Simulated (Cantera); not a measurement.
What does this Cantera script print?

```python
import numpy as np
import cantera as ct

gas_names = """
    C CN CO CO2 C2 CCN CNC C2N2 C2O C3 C3O2 C4 C4N2 C5 N NCO NO NO2 NO3 N2 N2O O O2 O3 Si SiC SiC2 SiN
    SiO SiO2 Si2 Si2C Si2N Si3
""".split()
cond_names = """
    C(gr) Si(cr) Si(L) SiC(b) SiO2(Lqz) SiO2(hqz) SiO2(L) Si2N2O(s) Si3N4(a)
""".split()


# ... load() reads the species with a 1 bar reference pressure and builds the phases ...
atoms = {
    'SiC': {'Si': 1, 'C': 1},
    'CO2': {'C': 1, 'O': 2},
    'N2': {'N': 2},
}
top_T = {'C(gr)': 4500, 'SiC(b)': 3050, 'Si2N2O(s)': 2100, 'Si3N4(a)': 2400}  # K; cautious upper limits of use, not melting points


# ... equilibrate(T, P, feed) seeds the gas with the atoms and calls Mixture.equilibrate('TP', solver="vcs", rtol=1e-11, max_steps=5000) ...
results = []
T = 1575  # K
P = 900  # Pa
for m in [0.023, 0.039, 0.067, 0.12, 0.2, 0.34, 0.59, 1, 1.8, 3]:
    feed = {'SiC': 1, 'CO2': m, 'N2': 1.4}  # mol
    mix = equilibrate(T, P, feed)
    results.append((T, P, feed, dict(zip(mix.species_names, mix.species_moles))))
    x = sorted(zip(gas.X, gas.species_names), reverse=True)
    print(f"T = {T:g} K  P = {P:g} Pa  n(CO2) = {m:g} mol  gas = {mix.phase_moles(0):.4g} mol")
    print("   x: " + "  ".join(f"{s} {v:.3e}" for v, s in x if v > 0.001))
    print("   condensed (mol): " + ("  ".join(f"{mix.phase(i).name} {mix.phase_moles(i):.4g}"
          for i in range(1, mix.n_phases) if mix.phase_moles(i) > 1e-12) or "none"))
```

Output:

```
T = 1575 K  P = 900 Pa  n(CO2) = 0.023 mol  gas = 1.432 mol
   x: N2 9.729e-01  CO 2.662e-02
   condensed (mol): SiC(b) 0.9849  Si2N2O(s) 0.00721
T = 1575 K  P = 900 Pa  n(CO2) = 0.039 mol  gas = 1.453 mol
   x: N2 9.549e-01  CO 4.454e-02
   condensed (mol): SiC(b) 0.9743  Si2N2O(s) 0.01244
T = 1575 K  P = 900 Pa  n(CO2) = 0.067 mol  gas = 1.491 mol
   x: N2 9.246e-01  CO 7.468e-02
   condensed (mol): SiC(b) 0.9557  Si2N2O(s) 0.02164
T = 1575 K  P = 900 Pa  n(CO2) = 0.12 mol  gas = 1.562 mol
   x: N2 8.714e-01  CO 1.278e-01
   condensed (mol): SiC(b) 0.9205  Si2N2O(s) 0.0391
T = 1575 K  P = 900 Pa  n(CO2) = 0.2 mol  gas = 1.669 mol
   x: N2 7.996e-01  CO 1.994e-01  SiO 1.066e-03
   condensed (mol): SiC(b) 0.8673  Si2N2O(s) 0.06548
T = 1575 K  P = 900 Pa  n(CO2) = 0.34 mol  gas = 1.857 mol
   x: N2 6.939e-01  CO 3.048e-01  SiO 1.350e-03
   condensed (mol): SiC(b) 0.7742  Si2N2O(s) 0.1117
T = 1575 K  P = 900 Pa  n(CO2) = 0.59 mol  gas = 2.192 mol
   x: N2 5.502e-01  CO 4.480e-01  SiO 1.791e-03
   condensed (mol): SiC(b) 0.608  Si2N2O(s) 0.194
T = 1575 K  P = 900 Pa  n(CO2) = 1 mol  gas = 2.742 mol
   x: CO 6.069e-01  N2 3.906e-01  SiO 2.491e-03
   condensed (mol): SiC(b) 0.3356  Si2N2O(s) 0.3288
T = 1575 K  P = 900 Pa  n(CO2) = 1.8 mol  gas = 3.865 mol
   x: CO 7.245e-01  N2 2.629e-01  SiO 1.255e-02
   condensed (mol): SiO2(hqz) 0.1838  Si2N2O(s) 0.3839
T = 1575 K  P = 900 Pa  n(CO2) = 3 mol  gas = 5.403 mol
   x: CO 7.397e-01  N2 2.591e-01
   condensed (mol): SiO2(hqz) 0.9967
```

Equilibrium computed with Cantera from the NASA thermochemical tables; the gas is ideal and each condensed phase is pure. Mutual solubility and eutectic melting of coexisting phases are not modelled. The tables hold silica as quartz up to 1696 K and as liquid above; real silica turns to tridymite and cristobalite and melts near 1996 K.
